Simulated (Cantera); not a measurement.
A closed system holds: 1 mol SiC, 0.019 mol N₂O, a varied amount of N₂, held at 3.20 mbar.

Method: chemical equilibrium by Gibbs-energy minimisation in Cantera with the NASA 1993 tables (ideal gas, pure condensed phases). Candidate condensed phases: C, Si, SiC, SiO₂, Si₂N₂O, Si₃N₄; 34 gas species. Mutual solubility and eutectic melting of coexisting phases are not modelled. Equilibrium is a limit: real reactors are often held back by kinetics, nucleation or transport.

Stable condensed phases, one row left out:

```
T in K \ n(N₂) in mol
          23  41  60  79  98 120 140 150 170
   1350    A   A   A   A   A   B   B   B   C
   1300    D   D   D   D   D   D   D   D   D
   1275    D   D   D   D   D   D   D   D   D
   1250    D   D   D   D   D   D   D   D   D
   1225    D   D   D   D   D   D   D   D   D
   1200    D   D   D   D   D   D   D   D   D
   1175    D   D   D   D   D   D   D   D   D
   1150    D   D   D   D   D   D   D   D   D
```

A: SiC + Si₂N₂O; B: SiC + Si₂N₂O + Si₃N₄; C: SiC + Si₃N₄; D: C + Si₂N₂O + Si₃N₄.

Task: Give the row for 1325 K.

Result: 23: C + SiC + Si₂N₂O; 41: C + SiC + Si₂N₂O; 60: SiC + Si₂N₂O; 79: SiC + Si₂N₂O; 98: SiC + Si₂N₂O; 120: SiC + Si₂N₂O; 140: SiC + Si₂N₂O + Si₃N₄; 150: SiC + Si₂N₂O + Si₃N₄; 170: SiC + Si₂N₂O + Si₃N₄.
